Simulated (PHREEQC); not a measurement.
A PHREEQC input (ion-association model, wateq4f.dat):

```
SOLUTION 1
  temp 293.15
  units mg/L
  pH 7.9
  pe 1.6
  Na 134
  K 119
  Ca 448
  Mg 24
  Cl 774
  S(6) 415 as SO4
  Alkalinity 155 as HCO3
  Mn(2) 12.9
  Sr 1.3
  Si 2.96 as SiO2
  B 8.13
  F 0.26
END
USE solution 1
EQUILIBRIUM_PHASES 1
  Quartz 0 0.5
  Celestite 0 0
  CO2(g) -2 10
END
```

The run finishes without an error or a warning.

Its last state differs from that of the intended input:

```csv
quantity,as run,intended
pH,5.51,7.08
ionic strength (mol/kgw),0.0380,0.0441
Ca+2 (mol/kgw),0.00732,0.00981
SO4-2 (mol/kgw),0.00226,0.00287
HCO3- (mol/kgw),3.13e-7,0.00234
CaSO4 (mol/kgw),0.000544,0.00125
```

Task: One thing in the input isn't as intended. What explains the difference?

Result: One answer among several that fit: The fault: the temperature typed in kelvin. The line should read `temp 20` where the input has `temp 293.15`.
